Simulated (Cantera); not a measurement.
What does this Cantera script print?

```python
import numpy as np
import cantera as ct

gas = ct.Solution("gri30.yaml")


def delay(T, t_max=10):
    gas.TPX = T, 390000, {'CH4': 1, 'H2': 0.23, 'O2': 1.92, 'N2': 7.23}
    reactor = ct.IdealGasReactor(gas, clone=False)
    net = ct.ReactorNet([reactor])
    net.rtol, net.atol = 1e-8, 1e-16
    while net.time < t_max:
        t_old, T_old = net.time, reactor.T
        net.step()
        if reactor.T > T + 400:  # ignition: a rise of 400 K
            return t_old + (T + 400 - T_old) / (reactor.T - T_old) * (net.time - t_old)
    return np.nan


taus = []
for T in [1175, 1250, 1325, 1400, 1475]:
    taus.append(delay(T))
    print(f"T0 = {T:6g} K   tau = {taus[-1]:.4e} s")

# d ln(tau) / d ln(k), from doubling and halving each rate constant
T, sens = 1175, []
for i in range(gas.n_reactions):
    gas.set_multiplier(2.0, i)
    up = delay(T)
    gas.set_multiplier(0.5, i)
    down = delay(T)
    gas.set_multiplier(1.0, i)
    sens.append((np.log(up / down) / np.log(4.0), gas.reaction(i).equation))
sens.sort(key=lambda x: -abs(x[0]))
print(f"sensitivities at {T} K")
for s, eq in sens[:10]:
    print(f"{s:8.3f}  {eq}")
```

Output:

```
T0 =   1175 K   tau = 2.3082e-03 s
T0 =   1250 K   tau = 1.2180e-03 s
T0 =   1325 K   tau = 6.4664e-04 s
T0 =   1400 K   tau = 3.4639e-04 s
T0 =   1475 K   tau = 1.8950e-04 s
sensitivities at 1175 K
  -0.849  H + O2 <=> O + OH
   0.653  2 CH3 (+M) <=> C2H6 (+M)
  -0.476  CH3 + HO2 <=> CH3O + OH
   0.414  CH4 + OH <=> CH3 + H2O
  -0.293  H2 + OH <=> H + H2O
  -0.141  H + O2 + N2 <=> HO2 + N2
  -0.126  CH3O + O2 <=> CH2O + HO2
   0.115  2 HO2 <=> H2O2 + O2
   0.107  CH3 + H (+M) <=> CH4 (+M)
  -0.105  CH2O + OH <=> H2O + HCO
```

Cantera simulation using GRI-Mech 3.0 (53 species, 325 reactions); the numbers are that mechanism's predictions, not measurements.
